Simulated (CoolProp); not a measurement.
The fluid at 432.28 K and 0.289 MPa flows at 4.4 m/s in a round tube of 50 mm bore and 1.5 µm roughness, fully developed (64/Re and Nu = 3.66 if laminar; Colebrook and Gnielinski if turbulent). The same conditions are run with several fluids, on thermodynamics alone (safety and materials aside).

The numbers come from the reference Helmholtz-energy equation of state of each fluid (CHF3 (R23): Penoncello 2003; ethanol: Schroeder 2014; R142b: Lemmon 2006; CH2F2 (R32): Tillner-Roth 1997; oxygen: Schmidt 1985) in CoolProp.

Question: Rank CHF3 (R23), ethanol, R142b, CH2F2 (R32), oxygen by Reynolds number, highest first.

Answer: R142b (121000), ethanol (65800), CHF3 (R23) (59700), CH2F2 (R32) (48600), oxygen (20600)

```tsv
fluid	Darcy friction factor	pressure drop (Pa/m)	heat-transfer coefficient (W/(m² K))	mass flow (kg/h)
CHF3 (R23)	0.0202	22.2	59.0	176
ethanol	0.0198	14.7	87.7	119
R142b	0.0175	27.9	93.3	257
CH2F2 (R32)	0.0211	17.3	56.9	131
oxygen	0.0258	12.8	38.5	80.0
```

Above 300 K oxygen's equation is extrapolated.

Transport values come from each fluid's own correlations; those of R142b, CH2F2 (R32) are estimates that may be off by 10 % or more.
